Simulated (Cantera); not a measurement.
Cantera with NASA thermochemical tables; ideal gases at 1 bar, condensed phases pure. Values are per mole of reaction as written; species without (g) are pure solids or liquids, kept so even where they would boil at 1 bar.

OH(g) + Hg(g) → HgO + H(g), with ΔH° = 26.5 kJ and ΔS° = -173.6 J/K at 300 K.

Problem. How far is the shortcut ΔG° ≈ ΔH°(300 K) − T·ΔS°(300 K) from the full temperature-dependent value at 373, 423, 473, 523, 573 K?

Solution. 
| T (K) | shortcut (kJ) | full (kJ) | difference (kJ) | difference in log10 K |
|---|---|---|---|---|
| 373 | 91.3 | 91.1 | 0.1 | -0.02 |
| 423 | 100.0 | 99.6 | 0.4 | -0.04 |
| 473 | 108.6 | 107.9 | 0.7 | -0.08 |
| 523 | 117.3 | 116.1 | 1.2 | -0.12 |
| 573 | 126.0 | 124.3 | 1.7 | -0.16 |
The shortcut ignores the heat-capacity change of the reaction.
